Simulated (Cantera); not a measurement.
An adiabatic, constant-pressure homogeneous reactor starts with C3H8 : O2 : N2 = 1 : 2.94 : 11.1 (molar parts), at 1700 K and 5.00 bar.

Cantera simulation using GRI-Mech 3.0 (53 species, 325 reactions); the numbers are that mechanism's predictions, not measurements. GRI-Mech 3.0 was tuned for natural gas; its chemistry of propane as a main component is partial and can be far from experiment.

x: mole fraction; the columns are a selection and need not sum to one.

| t (s) | T (K) | x C3H8 | x O2 | x H2O2 | x HCO | x CH2O | x C2H |
|---|---|---|---|---|---|---|---|
| 5.00e-6 | 1791 | 0.0111 | 0.145 | 7.73e-5 | 0.000144 | 0.00841 | 7.24e-7 |
| 1.39e-5 | 2853 | <1e-12 | (withheld) | (withheld) | (withheld) | (withheld) | <1e-12 |
| 3.87e-5 | 2887 | <1e-12 | (withheld) | 8.30e-8 | 8.97e-7 | 2.31e-8 | <1e-12 |
| 0.000108 | 2893 | <1e-12 | 0.000383 | 7.80e-8 | 8.69e-7 | 2.38e-8 | <1e-12 |
| 0.000300 | 2890 | <1e-12 | 0.000372 | 7.64e-8 | 8.67e-7 | 2.39e-8 | <1e-12 |
| 0.000834 | 2888 | <1e-12 | 0.000366 | 7.55e-8 | 8.65e-7 | 2.39e-8 | <1e-12 |
| 0.00232 | 2888 | <1e-12 | 0.000366 | 7.54e-8 | 8.65e-7 | 2.39e-8 | <1e-12 |
| 0.00646 | 2888 | <1e-12 | 0.000366 | 7.54e-8 | 8.65e-7 | 2.39e-8 | <1e-12 |
| 0.0180 | 2888 | <1e-12 | 0.000366 | 7.54e-8 | 8.65e-7 | 2.39e-8 | <1e-12 |
| 0.0500 | 2888 | <1e-12 | 0.000366 | 7.54e-8 | 8.65e-7 | 2.39e-8 | <1e-12 |
| 0.139 | 2888 | <1e-12 | 0.000366 | 7.54e-8 | 8.65e-7 | 2.39e-8 | <1e-12 |
| 0.387 | 2888 | <1e-12 | 0.000366 | 7.54e-8 | 8.65e-7 | 2.39e-8 | <1e-12 |
| 1.08 | 2888 | <1e-12 | 0.000366 | 7.54e-8 | 8.65e-7 | 2.39e-8 | <1e-12 |
| 3.00 | 2888 | <1e-12 | 0.000366 | 7.54e-8 | 8.65e-7 | 2.39e-8 | <1e-12 |

### Question
Complete the blanks.

### Answer

- 1.39e-5, x O2: 0.000619
- 1.39e-5, x H2O2: 1.00e-7
- 1.39e-5, x HCO: 1.02e-6
- 1.39e-5, x CH2O: 2.09e-8
- 3.87e-5, x O2: 0.000427
